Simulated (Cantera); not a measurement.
A freely propagating, adiabatic, planar premixed flame of 4.11 % C2H6, 20.1 % O2, 75.8 % N2, equivalence ratio 0.72, unburnt at 398 K and 1.00 atm; mixture-averaged transport, grid criteria slope 0.08 and curve 0.16, no radiation.

Detailed kinetics in Cantera: GRI-Mech 3.0 (53 species, 325 reactions). Burning velocities carry a grid error of a few per cent, more on coarse grids.

Problem. Predict: laminar burning velocity; thermal thickness; peak x(H2O2); peak x(H2); peak x(C2H4).

Solution. 
- laminar burning velocity = 42.6 cm/s
- thermal thickness = 0.446 mm
- peak x(H2O2) = 0.000164
- peak x(H2) = 0.00773
- peak x(C2H4) = 0.00392
